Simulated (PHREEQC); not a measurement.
Predominance of Al at 25 °C: total Al 0.0001 mol/kgw, in an inert sodium salt; pH is set by adding NaOH or an inert acid, and the ionic strength runs from 0.10 to 0.54 mol/kgw over the map. No CO2 enters from the air. The second axis is log10 of total S(6) in mol/kgw; Al is present as Al, under 0.21 atm of O2. Solids allowed: Gibbsite, Basaluminite. Others were left out.  Each point names the form that holds most of the Al.

Computed with PHREEQC (ion-association model, wateq4f.dat).

```
log total S(6) | pH from 2 to 12 in steps of 0.83
  -0.9 | d d d d a a a a a a b b b
 -1.32 | d d d d a a a a a a b b b
 -1.73 | d d d d a a a a a a b b b
 -2.15 | c d d d a a a a a a b b b
 -2.57 | c c c a a a a a a a b b b
 -2.98 | c c c a a a a a a a b b b
  -3.4 | c c c a a a a a a a b b b
 -3.82 | c c c a a a a a a a b b b
 -4.23 | c c c a a a a a a a b b b
 -4.65 | c c c a a a a a a a b b b
 -5.07 | c c c a a a a a a a b b b
 -5.48 | c c c a a a a a a a b b b
  -5.9 | c c c a a a a a a a b b b
```

Key: a = Gibbsite (solid), b = Al(OH)4-, c = Al+3, d = AlSO4+.

Phases and species missing from the database can't appear, and slow reactions may keep a real system off this map.
